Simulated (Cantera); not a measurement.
Cantera with NASA thermochemical tables; ideal gases at 1 bar, condensed phases pure. Values are per mole of reaction as written; species without (g) are pure solids or liquids, kept so even where they would boil at 1 bar.

Problem. Between 350 and 875 K, where is each reaction favourable under standard conditions?
- 2 SrO ⇌ O₂(g) + 2 Sr
- 2 F(g) + Sr ⇌ SrF₂
- O(g) + SrCl₂ ⇌ SrO + 2 Cl(g)

Solution. 
- 2 SrO ⇌ O₂(g) + 2 Sr: ΔG° is 1113 kJ at 350 K and 1010 kJ at 875 K; it stays positive (K < 1). ΔH° is 1178 kJ and ΔS° 193 J/K at 875 K.
- 2 F(g) + Sr ⇌ SrF₂: ΔG° is -1275 kJ at 350 K and -1123 kJ at 875 K; it stays negative (K > 1). ΔH° is -1374 kJ and ΔS° -287 J/K at 875 K.
- O(g) + SrCl₂ ⇌ SrO + 2 Cl(g): ΔG° is 192 kJ at 350 K and 137 kJ at 875 K; it stays positive (K < 1). ΔH° is 225 kJ and ΔS° 101 J/K at 875 K.
